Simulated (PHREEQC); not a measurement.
Part of a PHREEQC output (ion-association model, phreeqc.dat) (species under 1e-09 mol/kgw left out):

```
Initial solution 1.

-----------------------------Solution composition------------------------------

	Elements           Molality       Moles

	C(4)              9.200e-03   9.200e-03
	F                 2.600e-01   2.600e-01
	K                 2.900e-03   2.900e-03
	Na                1.426e-01   1.426e-01

----------------------------Description of solution----------------------------

                                       pH  =   3.614      Charge balance
                                       pe  =   4.000
    Specific Conductance (µS/cm,  80°C)  = 26024
                        Density (g/cm³)  =   0.97833
                               Volume (L)  =   1.03119
                        Activity of water  =   0.994
                 Ionic strength (mol/kgw)  =   1.415e-01
                       Mass of water (kg)  =   1.000e+00
                 Total alkalinity (eq/kg)  =  -1.145e-01
                       Total CO2 (mol/kg)  =   9.200e-03
                       Temperature (°C)  =  80.00
                  Electrical balance (eq)  =   1.724e-17
 Percent error, 100*(Cat-|An|)/(Cat+|An|)  =   0.00
                               Iterations  =   8
                                  Total H  = 1.111270e+02
                                  Total O  = 5.552464e+01

----------------------------Distribution of species----------------------------

                                               Log       Log       Log    mole V
   Species          Molality    Activity  Molality  Activity     Gamma  cm³/mol

   H+              3.065e-04   2.433e-04    -3.514    -3.614    -0.100      0.00
   OH-             1.482e-09   1.053e-09    -8.829    -8.978    -0.149     -3.95
   H2O             5.551e+01   9.936e-01     1.744    -0.003     0.000     18.54
C(4)          9.200e-03
   CO2             9.163e-03   9.467e-03    -2.038    -2.024     0.014     37.40
   HCO3-           2.379e-05   1.774e-05    -4.624    -4.751    -0.127     26.28
   (CO2)2          6.019e-06   6.218e-06    -5.221    -5.206     0.014     74.80
   NaHCO3          7.615e-07   7.867e-07    -6.118    -6.104     0.014      1.80
F             2.600e-01
   F-              1.060e-01   7.525e-02    -0.975    -1.124    -0.149     -2.13
   HF              7.870e-02   8.130e-02    -1.104    -1.090     0.014     13.90
   HF2-            3.552e-02   2.622e-02    -1.450    -1.581    -0.132     22.82
   NaF             4.299e-03   4.441e-03    -2.367    -2.353     0.014      8.44
K             2.900e-03
   K+              2.900e-03   2.069e-03    -2.538    -2.684    -0.147     10.33
Na            1.426e-01
   Na+             1.383e-01   1.026e-01    -0.859    -0.989    -0.130      0.52
   NaF             4.299e-03   4.441e-03    -2.367    -2.353     0.014      8.44
   NaHCO3          7.615e-07   7.867e-07    -6.118    -6.104     0.014      1.80

------------------------------Saturation indices-------------------------------

  Phase               SI** log IAP   log K(353 K,   1 atm)

  CO2(g)           -0.13     -2.02   -1.90  CO2
  H2(g)           -15.45    -18.58   -3.13  H2
  H2O(g)           -0.34     -0.00    0.33  H2O
  O2(g)           -37.14    -40.24   -3.11  O2

**For a gas, SI = log10(fugacity). Fugacity = pressure * phi / 1 atm.
  For ideal gases, phi = 1.
```

Task: What share of the F does its main species hold, and what mean charge does dissolved F carry?

Result: F- holds 41 % of the F; over all its species the charge per F is -0.54.

This is a speciation only: nothing precipitates in the calculation. Species that the database lacks are ignored. Constants without temperature data keep their 25 °C values here. Rows of some solids may be left out of the saturation table. The pe isn't typed and stays at its default of 4, so the indices of metals, sulfur and redox gases mean little. The printed conductance leaves out ions that have no diffusion coefficient in the database. Solids whose constants lack an enthalpy keep their 25 °C log K in the table.
